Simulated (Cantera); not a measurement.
# Reactions in the system Cl-H-N

Source: NASA polynomial tables (part measured, part estimated), evaluated in Cantera. Values are per mole of reaction as written; species without (g) are pure solids or liquids, kept so even where they would boil at 1 bar.

H₂(g) + Cl₂(g) + 2 NH₃(g) → 2 NH₄Cl

| T (K) | ΔH° (kJ) | ΔS° (J/K) | ΔG° (kJ) | log10 K |
|---|---|---|---|---|
| 425 | -530.3 | -530.3 | -304.9 | 37.48 |
| 450 | -528.5 | -526.1 | -291.7 | 33.86 |
| 475 | -519.5 | -506.5 | -278.9 | 30.67 |
| 500 | -518.7 | -505.0 | -266.3 | 27.81 |
| 525 | -517.9 | -503.3 | -253.7 | 25.24 |
